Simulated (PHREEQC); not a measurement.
PHREEQC input (ion-association model, wateq4f.dat):

```
SOLUTION 1
  temp 85
  units mol/kgw
  pH 7 charge
  N(5) 0.294
  Fe(3) 0.098
END
```

Output (species under 1e-08 mol/kgw left out):

```
Initial solution 1.

-----------------------------Solution composition------------------------------

	Elements           Molality       Moles

	Fe(3)             9.800e-02   9.800e-02
	N(5)              2.940e-01   2.940e-01

----------------------------Description of solution----------------------------

                                       pH  =   1.294      Charge balance
                                       pe  =   4.000
                        Activity of water  =   0.993
                 Ionic strength (mol/kgw)  =   5.336e-01
                       Mass of water (kg)  =   1.000e+00
                 Total alkalinity (eq/kg)  =  -1.960e-01
                       Temperature (°C)  =  85.00
                  Electrical balance (eq)  =   5.709e-13
 Percent error, 100*(Cat-|An|)/(Cat+|An|)  =   0.00
                               Iterations  =  12
                                  Total H  = 1.111499e+02
                                  Total O  = 5.645696e+01

----------------------------Distribution of species----------------------------

                                               Log       Log       Log    mole V
   Species          Molality    Activity  Molality  Activity     Gamma  cm³/mol

   H+              6.874e-02   5.087e-02    -1.163    -1.294    -0.131      0.00
   H2O             5.551e+01   9.925e-01     1.744    -0.003     0.000     18.60
Fe(3)         9.800e-02
   Fe+3            2.977e-02   1.982e-03    -1.526    -2.703    -1.177     (0)
   FeOH+2          2.685e-02   4.726e-03    -1.571    -2.325    -0.754     (0)
   Fe2(OH)2+4      2.024e-02   7.632e-05    -1.694    -4.117    -2.424     (0)
   Fe(OH)2+        3.077e-04   2.030e-04    -3.512    -3.692    -0.181     (0)
   Fe3(OH)4+5      1.975e-04   3.226e-08    -3.704    -7.491    -3.787     (0)
N(5)          2.940e-01
   NO3-            2.940e-01   1.683e-01    -0.532    -0.774    -0.242     (0)

------------------------------Saturation indices-------------------------------

  Phase               SI** log IAP   log K(358 K,   1 atm)

  Fe(OH)3(a)       -3.72      1.17    4.89  Fe(OH)3
  Goethite          3.95      1.17   -2.78  FeOOH
  H2(g)           -10.59    -13.95   -3.37  H2
  H2O(g)           -0.22     -0.00    0.22  H2O
  Hematite         10.14      2.35   -7.80  Fe2O3
  Maghemite        -4.04      2.35    6.39  Fe2O3
  O2(g)           -45.25    -48.36   -3.11  O2

**For a gas, SI = log10(fugacity). Fugacity = pressure * phi / 1 atm.
  For ideal gases, phi = 1.
```

No solid was allowed to form. Saturation is exceeded, for instance for Hematite (slow to form), Goethite (slow to form); the values hold only as long as no solid forms. Species that the database lacks are ignored. At this temperature some constants are extrapolated from 25 °C, and those without enthalpy data are left unchanged. Rows of some solids may be left out of the saturation table. The pe isn't typed and stays at its default of 4, so the indices of metals, sulfur and redox gases mean little. Solids whose constants lack an enthalpy keep their 25 °C log K in the table.
